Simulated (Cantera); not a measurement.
Mixture: C₂H₄ : O₂ : N₂ = 1 : 2.5 : 9.4 (molar parts), at 5.00 bar, adiabatic and at constant volume. Ignition delay is the time to a rise of 400 K.

Model: GRI-Mech 3.0 (53 species, 325 reactions), integrated in Cantera. GRI-Mech 3.0 was tuned for natural gas; its chemistry of ethylene as a main component is partial and can be far from experiment.

Question: What does this change do: O2 2.5 to 1.4 parts?

Answer: 
```tsv
quantity	before	after
delay at 1075 K	23.1 ms	31.7 ms
delay at 1225 K	0.408 ms	0.512 ms
delay at 1375 K	22.1 µs	25.5 µs
delay at 1525 K	6.65 µs	7.82 µs
apparent activation energy between 1450 and 1600 K	110 kJ/mol	100 kJ/mol
```

Question: What does this change do: pressure from 5.00 bar to 0.330 bar?

Answer: 
```csv
quantity,before,after
delay at 1075 K,23.1 ms,10.4 ms
delay at 1225 K,0.408 ms,0.423 ms
delay at 1375 K,22.1 µs,0.144 ms
delay at 1525 K,6.65 µs,73.7 µs
apparent activation energy between 1450 and 1600 K,110 kJ/mol,74 kJ/mol
```
